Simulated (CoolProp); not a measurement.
The fluid at 504.05 K and 0.473 MPa is throttled through a valve to 0.0867 MPa with no heat exchange. The same conditions are run with several fluids, on thermodynamics alone (safety and materials aside).

Model: reference Helmholtz-energy equation of state of each fluid (decamethylcyclopentasiloxane (D5): Thol 2019; n-undecane: Aleksandrov 2011; dodecamethylpentasiloxane (MD3M): Thol 2019; dodecamethylcyclohexasiloxane (D6): Colonna 2008; n-dodecane: Lemmon 2004), in CoolProp.

**Question.** Rank decamethylcyclopentasiloxane (D5), n-undecane, dodecamethylpentasiloxane (MD3M), dodecamethylcyclohexasiloxane (D6), n-dodecane by temperature change (K), highest first.

**Answer.** dodecamethylcyclohexasiloxane (D6) (+0.0), dodecamethylpentasiloxane (MD3M) (-7.7), n-dodecane (-21.1), decamethylcyclopentasiloxane (D5) (-26.5), n-undecane (-41.4)

```csv
fluid,final phase,final density (kg/m³)
decamethylcyclopentasiloxane (D5),"two-phase, vapour fraction 0.475",18.3
n-undecane,"two-phase, vapour fraction 0.453",8.22
dodecamethylpentasiloxane (MD3M),"two-phase, vapour fraction 0.147",56.6
dodecamethylcyclohexasiloxane (D6),liquid,725
n-dodecane,"two-phase, vapour fraction 0.242",15.9
```
